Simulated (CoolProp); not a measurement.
Vapour-liquid equilibrium of R125 (1) + CF3OCH3 (HFE-143m) (2) at 0.656 MPa; x and y are mole fractions of (1).

Computed with CoolProp (multi-fluid Helmholtz-energy mixture model, Lemmon 2005 and Akasaka 2012; pair parameters Bell 2016).

Question: Give the bubble temperature and the first vapour's composition at x = 0.55, 0.65, 0.85. Is there an azeotrope?

Answer: x = 0.55: 10.6 °C, y = 0.725; x = 0.65: 7.8 °C, y = 0.803; x = 0.85: 2.7 °C, y = 0.927. No azeotrope shows between x = 0.05 and 0.95.

The pair parameters rest on a limited set of measurements; away from them the model extrapolates.
